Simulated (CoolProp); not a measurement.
A single-stage vapour-compression cycle with the fluid: evaporating at 268.15 K (dew point), condensing at 337.15 K (bubble point), superheat 10 K, subcooling 0 K, compressor efficiency 0.8, no pressure losses. The same conditions are run with several fluids, on thermodynamics alone (safety and materials aside).

The numbers come from the reference Helmholtz-energy equation of state of each fluid (R115: Lemmon 2016; sulfur dioxide: Gao 2016; R21: Platzer 1990; R11: Jacobsen 1992; isobutane: Bücker 2006; R1234ze(E): Thol 2016) in CoolProp. The equations of Platzer and Polt are older, rougher fits.

| fluid | cooling COP | pressure ratio | discharge temperature (K) | refrigerating effect (kJ/kg) | volumetric capacity (kJ/m³) |
|---|---|---|---|---|---|
| R115 | 1.35 | 5.98 | 343.9 | 38.8 | 1070 |
| sulfur dioxide | 2.34 | 9.68 | 474.3 | 294 | 1060 |
| R21 | 2.44 | 10.1 | 402.3 | 179 | 467 |
| R11 | 2.46 | 10.8 | 376.4 | 136 | 264 |
| isobutane | 2.09 | 7.27 | 347.8 | 204 | 703 |
| R1234ze(E) | 1.96 | 7.82 | 351.9 | 98.5 | 922 |
